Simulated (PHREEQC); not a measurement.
Part of a PHREEQC output (ion-association model, phreeqc.dat) (species under 1e-09 mol/kgw left out):

```
Initial solution 1.

-----------------------------Solution composition------------------------------

	Elements           Molality       Moles

	B                 7.700e-03   7.700e-03
	K                 6.200e-02   6.200e-02
	S(6)              2.210e-01   2.210e-01

----------------------------Description of solution----------------------------

                                       pH  =   0.810      Charge balance
                                       pe  =   4.000
    Specific Conductance (µS/cm,  25°C)  = 65977
                        Density (g/cm³)  =   1.01242
                               Volume (L)  =   1.01195
                        Activity of water  =   0.992
                 Ionic strength (mol/kgw)  =   2.911e-01
                       Mass of water (kg)  =   1.000e+00
                 Total alkalinity (eq/kg)  =  -3.800e-01
                       Temperature (°C)  =  25.00
                  Electrical balance (eq)  =   6.994e-10
 Percent error, 100*(Cat-|An|)/(Cat+|An|)  =   0.00
                               Iterations  =   8
                                  Total H  = 1.114155e+02
                                  Total O  = 5.641332e+01

----------------------------Distribution of species----------------------------

                                               Log       Log       Log    mole V
   Species          Molality    Activity  Molality  Activity     Gamma  cm³/mol

   H+              1.975e-01   1.547e-01    -0.704    -0.810    -0.106      0.00
   H2O             5.551e+01   9.918e-01     1.744    -0.004     0.000     18.07
B             7.700e-03
   H3BO3           7.700e-03   8.234e-03    -2.114    -2.084     0.029     39.23
K             6.200e-02
   K+              5.854e-02   3.999e-02    -1.233    -1.398    -0.165      9.42
   KSO4-           3.459e-03   2.502e-03    -2.461    -2.602    -0.141     34.58
S(6)          2.210e-01
   HSO4-           1.825e-01   1.340e-01    -0.739    -0.873    -0.134     40.73
   SO4-2           3.507e-02   8.905e-03    -1.455    -2.050    -0.595     16.43
   KSO4-           3.459e-03   2.502e-03    -2.461    -2.602    -0.141     34.58

------------------------------Saturation indices-------------------------------

  Phase               SI** log IAP   log K(298 K,   1 atm)

  H2(g)            -9.67    -12.77   -3.10  H2
  H2O(g)           -1.51     -0.00    1.50  H2O
  O2(g)           -63.95    -66.85   -2.89  O2

**For a gas, SI = log10(fugacity). Fugacity = pressure * phi / 1 atm.
  For ideal gases, phi = 1.
```

Problem. What share of the K does its main species hold, and what mean charge does dissolved K carry?

Solution. K+ holds 94 % of the K; over all its species the charge per K is 0.89.

No solid was allowed to form. Rows of some solids may be left out of the saturation table. The pe isn't typed and stays at its default of 4, so the indices of metals, sulfur and redox gases mean little.
